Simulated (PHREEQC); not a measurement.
Part of a PHREEQC output (ion-association model, phreeqc.dat) (species under 1e-09 mol/kgw left out):

```
Initial solution 1.

-----------------------------Solution composition------------------------------

	Elements           Molality       Moles

	B                 8.300e-04   8.300e-04
	F                 2.236e-01   2.236e-01
	N(-3)             1.100e-01   1.100e-01
	Si                5.200e-05   5.200e-05

----------------------------Description of solution----------------------------

                                       pH  =   3.565      Charge balance
                                       pe  =   4.000
    Specific Conductance (µS/cm,  88°C)  = 28535
                        Density (g/cm³)  =   0.96945
                               Volume (L)  =   1.03807
                        Activity of water  =   0.995
                 Ionic strength (mol/kgw)  =   1.104e-01
                       Mass of water (kg)  =   1.000e+00
                 Total alkalinity (eq/kg)  =  -1.136e-01
                       Temperature (°C)  =  88.00
                  Electrical balance (eq)  =   1.653e-17
 Percent error, 100*(Cat-|An|)/(Cat+|An|)  =   0.00
                               Iterations  =  16
                                  Total H  = 1.115634e+02
                                  Total O  = 5.550623e+01

----------------------------Distribution of species----------------------------

                                               Log       Log       Log    mole V
   Species          Molality    Activity  Molality  Activity     Gamma  cm³/mol

   H+              3.392e-04   2.720e-04    -3.470    -3.565    -0.096      0.00
   OH-             1.827e-09   1.328e-09    -8.738    -8.877    -0.139     -4.44
   H2O             5.551e+01   9.948e-01     1.744    -0.002     0.000     18.64
B             8.300e-04
   BF4-            8.148e-04   6.097e-04    -3.089    -3.215    -0.126     (0)
   BF3OH-          1.324e-05   9.905e-06    -4.878    -5.004    -0.126     (0)
   BF2(OH)2-       1.933e-06   1.446e-06    -5.714    -5.840    -0.126     (0)
   H3BO3           2.144e-08   2.199e-08    -7.669    -7.658     0.011     41.98
   BF(OH)3-        1.194e-09   8.932e-10    -8.923    -9.049    -0.126     (0)
F             2.236e-01
   HF              8.266e-02   8.479e-02    -1.083    -1.072     0.011     14.00
   F-              8.144e-02   5.918e-02    -1.089    -1.228    -0.139     -2.64
   HF2-            2.796e-02   2.092e-02    -1.553    -1.679    -0.126     22.54
   BF4-            8.148e-04   6.097e-04    -3.089    -3.215    -0.126     (0)
   SiF6-2          5.200e-05   1.665e-05    -4.284    -4.779    -0.495     43.41
   BF3OH-          1.324e-05   9.905e-06    -4.878    -5.004    -0.126     (0)
   BF2(OH)2-       1.933e-06   1.446e-06    -5.714    -5.840    -0.126     (0)
   BF(OH)3-        1.194e-09   8.932e-10    -8.923    -9.049    -0.126     (0)
N(-3)         1.100e-01
   NH4+            1.100e-01   7.771e-02    -0.959    -1.110    -0.151     18.04
   NH3             6.063e-06   6.219e-06    -5.217    -5.206     0.011     24.05
Si            5.200e-05
   SiF6-2          5.200e-05   1.665e-05    -4.284    -4.779    -0.495     43.41

------------------------------Saturation indices-------------------------------

  Phase               SI** log IAP   log K(361 K,   1 atm)

  Chalcedony       -8.31    -11.26   -2.95  SiO2
  H2(g)           -15.39    -18.51   -3.12  H2
  H2O(g)           -0.20     -0.00    0.20  H2O
  NH3(g)           -5.96     -5.21    0.75  NH3
  O2(g)           -35.48    -38.59   -3.11  O2
  Quartz           -8.04    -11.26   -3.21  SiO2
  SiO2(a)          -8.97    -11.26   -2.28  SiO2

**For a gas, SI = log10(fugacity). Fugacity = pressure * phi / 1 atm.
  For ideal gases, phi = 1.
```

Question: What share of the B does its main species hold, and what mean charge does dissolved B carry?

Answer: BF4- holds 98 % of the B; over all its species the charge per B is -1.00.

No solid was allowed to form. Species that the database lacks are ignored. At this temperature some constants are extrapolated from 25 °C, and those without enthalpy data are left unchanged. SiF6-2 is the database's only silicon fluoride. Real BF4- forms and hydrolyses slowly; the run takes it at equilibrium. Rows of some solids may be left out of the saturation table. The pe isn't typed and stays at its default of 4, so the indices of metals, sulfur and redox gases mean little. The printed conductance leaves out ions that have no diffusion coefficient in the database. Solids whose constants lack an enthalpy keep their 25 °C log K in the table.
